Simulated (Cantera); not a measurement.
A closed system holds: 1 mol SiC, 1.4 mol CO2, 6.8 mol H2, a varied amount of O2, equilibrated at 33.8 Torr.

Equilibrium computed with Cantera from the NASA thermochemical tables; the gas is ideal and each condensed phase is pure. Candidate condensed phases: C, C6H6, C7H8, C8H18, H2O, Si, SiC, SiO2; 123 gas species. Mutual solubility and eutectic melting of coexisting phases are not modelled. The tables hold silica as quartz up to 1696 K and as liquid above; real silica turns to tridymite and cristobalite and melts near 1996 K. Kinetics and transport are ignored.

Stable condensed phases, one row left out:

```
T in K \ n(O2) in mol
         0.016 0.025 0.039  0.06 0.092  0.14  0.22  0.33  0.51  0.78   1.2
   1850      A     A     A     A     A     A     A     B     B     B     B
   1800      A     A     A     A     A     A     A     B     B     B     B
   1750      A     A     A     A     A     A     A     B     B     B     B
   1650      C     C     C     C     C     C     C     C     C     B     B
   1600      C     C     C     C     C     C     C     C     C     B     B
   1550      C     C     C     C     C     C     C     C     C     C     B
   1500      C     C     C     C     C     C     C     C     C     C     B
   1450      C     C     C     C     D     D     D     D     D     E     B
   1400      E     E     E     E     E     E     E     E     E     E     B
```

A: SiC; B: SiO2; C: SiC + SiO2; D: C + SiC + SiO2; E: C + SiO2.

Task: Give the row for 1700 K.

Result: 0.016: SiC; 0.025: SiC; 0.039: SiC; 0.06: SiC; 0.092: SiC; 0.14: SiC; 0.22: SiC; 0.33: SiO2; 0.51: SiO2; 0.78: SiO2; 1.2: SiO2.
